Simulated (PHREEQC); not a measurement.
A PHREEQC input (ion-association model, phreeqc.dat):

```
SOLUTION 1
  temp 20
  units mg/L
  pH 6.37
  pe -0.6
  Na 0.0108
  K 0.0359
  Ca 0.0828
  Mg 0.022
  Cl 0.163
  S(6) 0.094 as S
  Alkalinity 0.0397 as HCO3
  Sr 0.00085
END
USE solution 1
EQUILIBRIUM_PHASES 1
  Celestite 0 0
  CO2(g) -2 10
END
```

The run finishes without an error or a warning.

Its last state differs from that of the intended input:

| quantity | as run | intended |
|---|---|---|
| ionic strength (mol/kgw) | 2.76e-5 | 2.37e-5 |
| HSO4- (mol/kgw) | 3.12e-9 | 1.04e-9 |
| CaSO4 (mol/kgw) | 9.85e-10 | 3.30e-10 |
| MgSO4 (mol/kgw) | 5.19e-10 | 1.74e-10 |
| SI of Gypsum (CaSO4:2H2O) | -6.66 | -7.13 |
| SI of Celestite (SrSO4) | -6.94 | -7.41 |

**Question.** One thing in the input isn't as intended. What explains the difference?

**Answer.** This is not unique; one that fits is The fault: sulfate typed 'as S' though the number is for SO4. The line should read `as SO4` where the input has `as S`.
